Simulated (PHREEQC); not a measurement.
PHREEQC input (ion-association model, wateq4f.dat):

```
SOLUTION 1
  temp 25
  units mmol/kgw
  pH 7 charge
  B 3.8
  F 15.2
  Cu(2) 1.9
  Cl 0.74
  K 0.74
END
```

Output (species under 1e-10 mol/kgw left out):

```
Initial solution 1.

-----------------------------Solution composition------------------------------

	Elements           Molality       Moles

	B                 3.800e-03   3.800e-03
	Cl                7.400e-04   7.400e-04
	Cu(2)             1.900e-03   1.900e-03
	F                 1.520e-02   1.520e-02
	K                 7.400e-04   7.400e-04

----------------------------Description of solution----------------------------

                                       pH  =   3.015      Charge balance
                                       pe  =   4.000
                        Activity of water  =   1.000
                 Ionic strength (mol/kgw)  =   7.385e-03
                       Mass of water (kg)  =   1.000e+00
                 Total alkalinity (eq/kg)  =  -1.140e-02
                       Temperature (°C)  =  25.00
                  Electrical balance (eq)  =   6.101e-14
 Percent error, 100*(Cat-|An|)/(Cat+|An|)  =   0.00
                               Iterations  =  13
                                  Total H  = 1.110200e+02
                                  Total O  = 5.550999e+01

----------------------------Distribution of species----------------------------

                                               Log       Log       Log    mole V
   Species          Molality    Activity  Molality  Activity     Gamma  cm³/mol

   H+              1.046e-03   9.656e-04    -2.980    -3.015    -0.035      0.00
   H2O             5.551e+01   9.998e-01     1.744    -0.000     0.000     18.07
B             3.800e-03
   BF4-            2.280e-03   2.075e-03    -2.642    -2.683    -0.041     (0)
   H3BO3           1.044e-03   1.046e-03    -2.981    -2.981     0.001     (0)
   BF3OH-          3.143e-04   2.860e-04    -3.503    -3.544    -0.041     (0)
   BF2(OH)2-       1.609e-04   1.465e-04    -3.793    -3.834    -0.041     (0)
   BF(OH)3-        8.434e-07   7.676e-07    -6.074    -6.115    -0.041     (0)
   H2BO3-          6.847e-10   6.231e-10    -9.164    -9.205    -0.041     (0)
Cl            7.400e-04
   Cl-             7.374e-04   6.729e-04    -3.132    -3.172    -0.040     (0)
   CuCl+           2.597e-06   2.371e-06    -5.586    -5.625    -0.039     (0)
   CuCl2           8.555e-10   8.569e-10    -9.068    -9.067     0.001     (0)
Cu(2)         1.900e-03
   Cu+2            1.849e-03   1.309e-03    -2.733    -2.883    -0.150     (0)
   CuF+            4.809e-05   4.394e-05    -4.318    -4.357    -0.039     (0)
   CuCl+           2.597e-06   2.371e-06    -5.586    -5.625    -0.039     (0)
   CuOH+           1.485e-08   1.356e-08    -7.828    -7.868    -0.039     (0)
   CuCl2           8.555e-10   8.569e-10    -9.068    -9.067     0.001     (0)
   Cu2(OH)2+2      1.155e-10   8.044e-11    -9.938   -10.095    -0.157     (0)
F             1.520e-02
   HF              2.666e-03   2.670e-03    -2.574    -2.573     0.001     (0)
   BF4-            2.280e-03   2.075e-03    -2.642    -2.683    -0.041     (0)
   F-              2.021e-03   1.844e-03    -2.694    -2.734    -0.040     (0)
   BF3OH-          3.143e-04   2.860e-04    -3.503    -3.544    -0.041     (0)
   BF2(OH)2-       1.609e-04   1.465e-04    -3.793    -3.834    -0.041     (0)
   CuF+            4.809e-05   4.394e-05    -4.318    -4.357    -0.039     (0)
   HF2-            2.071e-05   1.889e-05    -4.684    -4.724    -0.040     (0)
   H2F2            1.855e-05   1.858e-05    -4.732    -4.731     0.001     (0)
   BF(OH)3-        8.434e-07   7.676e-07    -6.074    -6.115    -0.041     (0)
K             7.400e-04
   K+              7.400e-04   6.752e-04    -3.131    -3.171    -0.040     (0)

------------------------------Saturation indices-------------------------------

  Phase               SI** log IAP   log K(298 K,   1 atm)

  Atacamite        -7.23      0.11    7.34  Cu2(OH)3Cl
  Cu(OH)2          -5.49      3.15    8.64  Cu(OH)2
  CuF2             -7.73     -8.35   -0.62  CuF2
  CuF2:2H2O        -3.80     -8.35   -4.55  CuF2:2H2O
  H2(g)           -14.03    -17.18   -3.15  H2
  H2O(g)           -1.51     -0.00    1.51  H2O
  Melanothallite  -12.96     -9.23    3.73  CuCl2
  O2(g)           -55.13    -58.02   -2.89  O2
  Tenorite         -4.47      3.15    7.62  CuO

**For a gas, SI = log10(fugacity). Fugacity = pressure * phi / 1 atm.
  For ideal gases, phi = 1.
```

No solid was allowed to form. Real BF4- forms and hydrolyses slowly; the run takes it at equilibrium. Rows of some solids may be left out of the saturation table. The pe isn't typed and stays at its default of 4, so the indices of metals, sulfur and redox gases mean little.
